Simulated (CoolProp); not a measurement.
A single-stage vapour-compression cycle with isopentane: evaporating at 311.15 K (dew point), condensing at 373.15 K (bubble point), superheat 10 K, subcooling 5 K, compressor efficiency 0.9, no pressure losses. Each further row changes one setting.

Values from CoolProp's reference Helmholtz-energy equation of state, Lemmon 2006. It is a short technical equation, of lower accuracy than the large ones.

```csv
case,cooling COP,pressure ratio,discharge temperature (K),refrigerating effect (kJ/kg),volumetric capacity (kJ/m³)
as stated,3.32,5.08,373.1,210,847
evaporating temperature 316.15 K,3.79,…,373.1,218,…
condensing temperature 368.15 K,3.77,4.55,368.1,223,…
subcooling 10 K,3.53,5.08,373.1,223,…
superheat 20 K,…,5.08,375.6,228,…
compressor efficiency 0.8,2.95,5.08,373.1,210,847
```

Problem. Fill in the missing entries.

Solution. 
- evaporating temperature 316.15 K, pressure ratio: 4.34
- evaporating temperature 316.15 K, volumetric capacity (kJ/m³): 1020
- condensing temperature 368.15 K, volumetric capacity (kJ/m³): 902
- subcooling 10 K, volumetric capacity (kJ/m³): 901
- superheat 20 K, cooling COP: 3.45
- superheat 20 K, volumetric capacity (kJ/m³): 889

The compression ends wet for: as stated; evaporating temperature 316.15 K; condensing temperature 368.15 K; subcooling 10 K; compressor efficiency 0.8.
